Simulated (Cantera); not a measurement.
Standard-state values (1 bar) from the NASA 1993 polynomials, evaluated with Cantera. Values are per mole of reaction as written; species without (g) are pure solids or liquids, kept so even where they would boil at 1 bar.

4 CsOH ⇌ O2(g) + 2 H2O(g) + 4 Cs(g)

```json
[
 {"T (K)": "300", "ΔH° (kJ)": "1489.1", "ΔS° (J/K)": "889.7", "ΔG° (kJ)": "1222.2", "log10 K": "-212.79", "condensed phases": "CsOH(s)"},
 {"T (K)": "675", "ΔH° (kJ)": "[?]", "ΔS° (J/K)": "[?]", "ΔG° (kJ)": "[?]", "log10 K": "[?]", "condensed phases": "CsOH(l)"},
 {"T (K)": "775", "ΔH° (kJ)": "[?]", "ΔS° (J/K)": "[?]", "ΔG° (kJ)": "[?]", "log10 K": "[?]", "condensed phases": "CsOH(l)"},
 {"T (K)": "875", "ΔH° (kJ)": "1366.2", "ΔS° (J/K)": "660.1", "ΔG° (kJ)": "788.6", "log10 K": "-47.07", "condensed phases": "CsOH(l)"},
 {"T (K)": "975", "ΔH° (kJ)": "1353.4", "ΔS° (J/K)": "646.3", "ΔG° (kJ)": "723.3", "log10 K": "-38.75", "condensed phases": "CsOH(l)"},
 {"T (K)": "1075", "ΔH° (kJ)": "1340.9", "ΔS° (J/K)": "634.1", "ΔG° (kJ)": "659.3", "log10 K": "-32.03", "condensed phases": "CsOH(l)"},
 {"T (K)": "1175", "ΔH° (kJ)": "1328.6", "ΔS° (J/K)": "623.2", "ΔG° (kJ)": "596.4", "log10 K": "-26.51", "condensed phases": "CsOH(l)"},
 {"T (K)": "1275", "ΔH° (kJ)": "1316.6", "ΔS° (J/K)": "613.3", "ΔG° (kJ)": "534.6", "log10 K": "-21.90", "condensed phases": "CsOH(l)"},
 {"T (K)": "1375", "ΔH° (kJ)": "[?]", "ΔS° (J/K)": "[?]", "ΔG° (kJ)": "[?]", "log10 K": "[?]", "condensed phases": "CsOH(l)"},
 {"T (K)": "1475", "ΔH° (kJ)": "1293.3", "ΔS° (J/K)": "596.3", "ΔG° (kJ)": "413.7", "log10 K": "-14.65", "condensed phases": "CsOH(l)"}
]
```

Question: Fill in the missing entries.

Answer: 
- 675, ΔH° (kJ): 1392.8
- 675, ΔS° (J/K): 694.6
- 675, ΔG° (kJ): 923.9
- 675, log10 K: -71.49
- 775, ΔH° (kJ): 1379.3
- 775, ΔS° (J/K): 676.1
- 775, ΔG° (kJ): 855.4
- 775, log10 K: -57.65
- 1375, ΔH° (kJ): 1304.8
- 1375, ΔS° (J/K): 604.4
- 1375, ΔG° (kJ): 473.7
- 1375, log10 K: -18.00
